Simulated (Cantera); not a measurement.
Feed: 1 mol CO, 0.016 mol NH3, at 100 Torr.

Cantera equilibrium calculation (NASA polynomials, part measured and part estimated; ideal gas, pure solids and liquids). Candidate condensed phases: C, C6H6, C7H8, C8H18, H2O; 169 gas species. Ions and electrons are included (thermal ionisation). The numbers say what is thermodynamically allowed, not how fast it happens. All values below are at 5000 K.

Base state: CO 0.892, H 0.0441, O 0.0268, C 0.0262, N 0.00586, N2 0.00417, CN 0.000450, C2 6.12e-5 (mole fractions); condensed: gas only.

Problem. What changes in the equilibrium state with this change: CO replaced by C2H4?

Solution. 
| species | before | after |
|---|---|---|
| H | 0.0441 | 0.673 |
| C | 0.0262 | 0.313 |
| C2 | 6.12e-5 | 0.00872 |
| CO | 0.892 | 0 |
| O | 0.0268 | 0 |
| NO | 4.47e-5 | 0 |
| CO2 | 1.84e-5 | 0 |
| C2H | 4.87e-8 | 0.000106 |
